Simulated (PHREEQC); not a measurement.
PHREEQC input (ion-association model, wateq4f.dat):

```
SOLUTION_SPECIES
  PO4-3 + 3H+ = H3PO4  # constants of phreeqc.dat
    -log_k 21.721
    -delta_h -10.1 kJ
SOLUTION 1
  temp 25
  units mol/kgw
  pH 7 charge
  P 0.0063
  K 0.0063
  S(6) 0.028
  As(5) 0.0024
SOLUTION 2
  temp 25
  units mol/kgw
  pH 7 charge
  F 0.063296
  K 9.6e-05
  Si 0.0037
  P 0.013
END
SELECTED_OUTPUT 1
  -reset false
  -pH true
  -pe true
  -ionic_strength true
  -water true
  -totals As F K P S Si As(3) As(5) S(-2) S(6)
  -molalities H+ H3AsO4 F- K+ PO4-3 SO4-2 H4SiO4 H3SiO4- H2SiO4-2 HPO4-2
    H2PO4- KHPO4- KSO4- HSO4- H2S HS- S-2 O2 OH- SiF6-2
    HF HF2- H2AsO3- HAsO3-2 AsO3-3 H4AsO3+ H2AsO4- HAsO4-2 AsO4-3 H3AsO3
    As3S4(HS)2- AsS(OH)(HS)- H2F2 H3PO4
  -equilibrium_phases Quartz
PRINT
  -reset false
MIX 1
  1 1
  2 0
EQUILIBRIUM_PHASES 1
  Quartz 0 0
  O2(g) -0.68 10
END
# ... the last block is repeated for the other 10 points of share of solution B
```

Selected output (columns that matter, 11 of 11 rows; share of solution B added in front):

```
share of solution B	pH	mu	As	F	K	P	S	Si	m_H+	m_H3AsO4	m_F-	m_K+	m_SO4-2	m_H2PO4-
0	1.5324	0.051214	0.0024	0	0.0063	0.0063	0.028	0	0.034417	0.0019822	0	0.0060939	0.010703	0.0013898
0.1	1.5586	0.047997	0.00216	0.0063296	0.0056796	0.00697	0.0252	0.00037	0.0323	0.0017666	0.00013252	0.0055038	0.0099148	0.0016049
0.2	1.583	0.04514	0.00192	0.012659	0.0050592	0.00764	0.0224	0.00074	0.030445	0.0015554	0.00024266	0.0049133	0.0090498	0.0018299
0.3	1.6109	0.042047	0.00168	0.018989	0.0044388	0.00831	0.0196	0.00111	0.028461	0.0013456	0.00037601	0.0043208	0.0081565	0.0020806
0.4	1.641	0.038879	0.00144	0.025318	0.0038184	0.00898	0.0168	0.00148	0.026459	0.0011385	0.0005232	0.0037264	0.007214	0.0023572
0.5	1.6736	0.035642	0.0012	0.031648	0.003198	0.00965	0.014	0.00185	0.024448	0.00093489	0.00068671	0.0031298	0.0062143	0.0026638
0.6	1.709	0.032331	0.00096	0.037978	0.0025776	0.01032	0.0112	0.00222	0.022431	0.00073534	0.00087091	0.0025307	0.0051491	0.0030058
0.7	1.7478	0.028939	0.00072	0.044307	0.0019572	0.01099	0.0084	0.00259	0.020412	0.00054075	0.0010816	0.0019286	0.0040082	0.00339
0.8	1.7906	0.025459	0.00048	0.050637	0.0013368	0.01166	0.0056	0.00296	0.018396	0.00035227	0.0013268	0.0013227	0.0027797	0.0038247
0.9	1.8379	0.021882	0.00024	0.056966	0.0007164	0.01233	0.0028	0.00333	0.016391	0.00017138	0.001617	0.0007123	0.0014492	0.0043199
1	1.8906	0.018204	0	0.063296	9.6e-05	0.013	0	0.0037	0.014408	0	0.0019669	9.6e-05	0	0.0048875
```

wateq4f.dat counts part of the HF as a dimer, H2F2, which phreeqc.dat doesn't know; its constant is uncertain. H3PO4, which wateq4f.dat lacks, is added to it with the constant of phreeqc.dat. SiF6-2 is the database's only silicon fluoride.
